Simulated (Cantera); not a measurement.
An isothermal, constant-pressure homogeneous reactor starts with C₂H₄ : O₂ : N₂ = 0.0026 : 0.011 : 1 (molar parts), at 975 K and 10.0 bar. Integrator tolerance rtol = 1e-08.

Detailed kinetics in Cantera: GRI-Mech 3.0 (53 species, 325 reactions). GRI-Mech 3.0 was tuned for natural gas; its chemistry of ethylene as a main component is partial and can be far from experiment. Below about 1000 K GRI-Mech 3.0 lacks low-temperature oxidation paths.

### Question
What does this change do: temperature 975 to 1300 K?

### Answer
| quantity | before | after |
|---|---|---|
| x(C₂H₄) at 3.00 s | 1.48e-6 (gas-phase equilibrium <1e-12) | <1e-12 (gas-phase equilibrium <1e-12) |
| x(O₂) at 3.00 s | 0.00425 (gas-phase equilibrium 0.00316) | 0.00316 (gas-phase equilibrium 0.00313) |
| x(HCN) at 3.00 s | <1e-12 (gas-phase equilibrium <1e-12) | <1e-12 (gas-phase equilibrium <1e-12) |
| x(C₂H₂) at 3.00 s | 2.53e-7 (gas-phase equilibrium <1e-12) | <1e-12 (gas-phase equilibrium <1e-12) |
| x(HCO) at 3.00 s | 1.02e-12 (gas-phase equilibrium <1e-12) | <1e-12 (gas-phase equilibrium <1e-12) |
| x(CH₂CO) at 3.00 s | 1.44e-6 (gas-phase equilibrium <1e-12) | <1e-12 (gas-phase equilibrium <1e-12) |
